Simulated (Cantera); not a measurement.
Input: 1 mol Si, 4.7 mol CO2, 560 mol N2.

Method: chemical equilibrium by Gibbs-energy minimisation in Cantera with the NASA 1993 tables (ideal gas, pure condensed phases). Candidate condensed phases: C, Si, SiC, SiO2, Si2N2O, Si3N4; 34 gas species. The tables hold silica as quartz up to 1696 K and as liquid above; real silica turns to tridymite and cristobalite and melts near 1996 K. The numbers say what is thermodynamically allowed, not how fast it happens.

Task: What condenses at these points (T in °C, P in Pa): (1350, 1000000); (1650, 320); (1500, 2.5); (1700, 13); (1400, 320)?

Result: 
```csv
T (°C),P in Pa,condensed phases,Si condensed (%)
1350,1000000,SiO2,100.0
1650,320,SiO2,39.4
1500,2.5,gas only,0.0
1700,13,gas only,0.0
1400,320,SiO2,99.4
```
